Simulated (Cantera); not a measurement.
Adiabatic ignition

An adiabatic, constant-pressure homogeneous reactor starts with C2H4 : O2 : N2 = 1 : 4 : 15 (molar parts), at 1800 K and 760 Torr.

Computed with Cantera and GRI-Mech 3.0 (53 species, 325 reactions). GRI-Mech 3.0 was tuned for natural gas; its chemistry of ethylene as a main component is partial and can be far from experiment.

```
t (s)     T (K)  x C2H4    x O2    x CH2O     x N2O    x NO2
--------  -----  ------  ------  --------  --------  -------
5.00e-6    1799  0.0497   0.200   1.29e-5  2.26e-10   <1e-12
1.23e-5    2050  0.0137   0.153   0.00153   5.01e-8  1.46e-9
3.03e-5    2535  <1e-12  0.0633  1.10e-10   2.58e-7  2.24e-8
7.45e-5    2627  <1e-12  0.0618  1.07e-10   3.35e-7  1.13e-7
0.000183   2752  <1e-12  0.0603  1.11e-10   5.54e-7  5.34e-7
0.000451   2823  <1e-12  0.0579  1.20e-10   7.94e-7  1.90e-6
0.00111    2824  <1e-12  0.0551  1.22e-10   8.75e-7  4.09e-6
0.00273    2819  <1e-12  0.0529  1.23e-10   9.49e-7  5.73e-6
0.00671    2819  <1e-12  0.0526  1.23e-10   9.64e-7  6.00e-6
0.0165     2819  <1e-12  0.0526  1.23e-10   9.64e-7  6.00e-6
0.0406     2819  <1e-12  0.0526  1.23e-10   9.64e-7  6.00e-6
0.100      2819  <1e-12  0.0526  1.23e-10   9.64e-7  6.00e-6
```
x: mole fraction; the columns are a selection and need not sum to one.

```json
{
  "time_of_steepest_temperature_rise": "13.7 µs",
  "temperature at 0.100 s": "2819 K",
  "equilibrium_temperature": "2819 K",
  "x(C2H4) at 0.100 s": "<1e-12 (gas-phase equilibrium <1e-12)",
  "x(O2) at 0.100 s": "0.0526 (gas-phase equilibrium 0.0526)",
  "x(CH2O) at 0.100 s": "1.23e-10 (gas-phase equilibrium 1.23e-10)"
}
```
